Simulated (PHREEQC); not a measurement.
Part of a PHREEQC output (ion-association model, phreeqc.dat) (species under 1e-09 mol/kgw left out):

```
Initial solution 1.

-----------------------------Solution composition------------------------------

	Elements           Molality       Moles

	Ca                1.400e-02   1.400e-02
	Cl                2.800e-02   2.800e-02
	F                 6.000e-04   6.000e-04
	Fe(2)             6.300e-03   6.300e-03
	Na                6.000e-04   6.000e-04
	S(6)              6.300e-03   6.300e-03

----------------------------Description of solution----------------------------

                                       pH  =   5.609      Charge balance
                                       pe  =   4.000
    Specific Conductance (µS/cm,  76°C)  = 8873
                        Density (g/cm³)  =   0.97648
                               Volume (L)  =   1.02668
                        Activity of water  =   0.999
                 Ionic strength (mol/kgw)  =   5.586e-02
                       Mass of water (kg)  =   1.000e+00
                 Total alkalinity (eq/kg)  =   3.078e-13
                       Temperature (°C)  =  76.00
                  Electrical balance (eq)  =  -7.194e-13
 Percent error, 100*(Cat-|An|)/(Cat+|An|)  =  -0.00
                               Iterations  =   5
                                  Total H  = 1.110125e+02
                                  Total O  = 5.553143e+01

----------------------------Distribution of species----------------------------

                                               Log       Log       Log    mole V
   Species          Molality    Activity  Molality  Activity     Gamma  cm³/mol

   H+              2.943e-06   2.460e-06    -5.531    -5.609    -0.078      0.00
   OH-             1.111e-07   8.731e-08    -6.954    -7.059    -0.105     -4.10
   H2O             5.551e+01   9.991e-01     1.744    -0.000     0.000     18.49
Ca            1.400e-02
   Ca+2            1.225e-02   5.186e-03    -1.912    -2.285    -0.373    -17.92
   CaSO4           1.751e-03   1.774e-03    -2.757    -2.751     0.006      8.61
   CaHSO4+         9.499e-08   7.568e-08    -7.022    -7.121    -0.099     (0)
Cl            2.800e-02
   Cl-             2.792e-02   2.203e-02    -1.554    -1.657    -0.103     17.84
   FeCl+           8.326e-05   6.634e-05    -4.080    -4.178    -0.099     (0)
F             6.000e-04
   F-              5.828e-04   4.581e-04    -3.235    -3.339    -0.105     -2.16
   FeF+            1.254e-05   9.991e-06    -4.902    -5.000    -0.099     (0)
   HF              4.540e-06   4.599e-06    -5.343    -5.337     0.006     13.84
   NaF             1.239e-07   1.255e-07    -6.907    -6.901     0.006      8.39
   HF2-            1.145e-08   9.121e-09    -7.941    -8.040    -0.099     22.68
Fe(2)         6.300e-03
   Fe+2            5.017e-03   2.181e-03    -2.300    -2.661    -0.362    -19.72
   FeSO4           1.178e-03   1.193e-03    -2.929    -2.923     0.006    -11.91
   FeCl+           8.326e-05   6.634e-05    -4.080    -4.178    -0.099     (0)
   FeF+            1.254e-05   9.991e-06    -4.902    -5.000    -0.099     (0)
   FeOH+           9.040e-06   7.253e-06    -5.044    -5.139    -0.096     (0)
   FeHSO4+         3.994e-08   3.182e-08    -7.399    -7.497    -0.099     (0)
   Fe(OH)2         1.093e-09   1.107e-09    -8.961    -8.956     0.006     (0)
Na            6.000e-04
   Na+             5.945e-04   4.762e-04    -3.226    -3.322    -0.096      0.30
   NaSO4-          5.412e-06   4.364e-06    -5.267    -5.360    -0.093     11.73
   NaF             1.239e-07   1.255e-07    -6.907    -6.901     0.006      8.39
S(6)          6.300e-03
   SO4-2           3.364e-03   1.387e-03    -2.473    -2.858    -0.385     16.52
   CaSO4           1.751e-03   1.774e-03    -2.757    -2.751     0.006      8.61
   FeSO4           1.178e-03   1.193e-03    -2.929    -2.923     0.006    -11.91
   NaSO4-          5.412e-06   4.364e-06    -5.267    -5.360    -0.093     11.73
   HSO4-           1.523e-06   1.214e-06    -5.817    -5.916    -0.099     41.63
   CaHSO4+         9.499e-08   7.568e-08    -7.022    -7.121    -0.099     (0)
   FeHSO4+         3.994e-08   3.182e-08    -7.399    -7.497    -0.099     (0)

------------------------------Saturation indices-------------------------------

  Phase               SI** log IAP   log K(349 K,   1 atm)

  Fluorite          1.26     -8.96  -10.23  CaF2
  Gypsum           -0.42     -5.14   -4.72  CaSO4:2H2O
  H2(g)           -19.42    -22.56   -3.13  H2
  H2O(g)           -0.41     -0.00    0.40  H2O
  Halite           -6.58     -4.98    1.61  NaCl
  Melanterite      -3.76     -5.52   -1.77  FeSO4:7H2O
  O2(g)           -30.11    -33.21   -3.10  O2

**For a gas, SI = log10(fugacity). Fugacity = pressure * phi / 1 atm.
  For ideal gases, phi = 1.
```

Task: What share of the F does its main species hold, and what mean charge does dissolved F carry?

Result: F- holds 97 % of the F; over all its species the charge per F is -0.95.

No solid was allowed to form. Examples of supersaturated solids here: Fluorite. Others may be too. At this temperature some constants are extrapolated from 25 °C, and those without enthalpy data are left unchanged. Fluoro complexes past AlF4- and FeF3 are missing from the database. Rows of some solids may be left out of the saturation table. The pe isn't typed and stays at its default of 4, so the indices of metals, sulfur and redox gases mean little. Solids whose constants lack an enthalpy keep their 25 °C log K in the table.
